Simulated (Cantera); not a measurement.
Standard-state values (1 bar) from the NASA 1993 polynomials, evaluated with Cantera. Values are per mole of reaction as written; species without (g) are pure solids or liquids, kept so even where they would boil at 1 bar.

TiCl3(g) + N(g) + 2 H2(g) ⇌ TiCl2 + NH4Cl

```
T (K)  ΔH° (kJ)  ΔS° (J/K)  ΔG° (kJ)  log10 K
-----  --------  ---------  --------  -------
423      -761.7     -544.8    -531.3    65.61
473         [?]        [?]       [?]      [?]
523         [?]        [?]       [?]      [?]
573         [?]        [?]       [?]      [?]
623      -755.2     -531.1    -424.3    35.58
673      -754.0     -529.3    -397.8    30.87
723         [?]        [?]       [?]      [?]
773      -750.8     -524.9    -345.1    23.32
```

Task: Fill in the missing entries.

Result: 
- 473, ΔH° (kJ): -756.9
- 473, ΔS° (J/K): -534.1
- 473, ΔG° (kJ): -504.3
- 473, log10 K: 55.69
- 523, ΔH° (kJ): -756.6
- 523, ΔS° (J/K): -533.6
- 523, ΔG° (kJ): -477.6
- 523, log10 K: 47.70
- 573, ΔH° (kJ): -756.1
- 573, ΔS° (J/K): -532.6
- 573, ΔG° (kJ): -450.9
- 573, log10 K: 41.10
- 723, ΔH° (kJ): -752.6
- 723, ΔS° (J/K): -527.3
- 723, ΔG° (kJ): -371.4
- 723, log10 K: 26.83
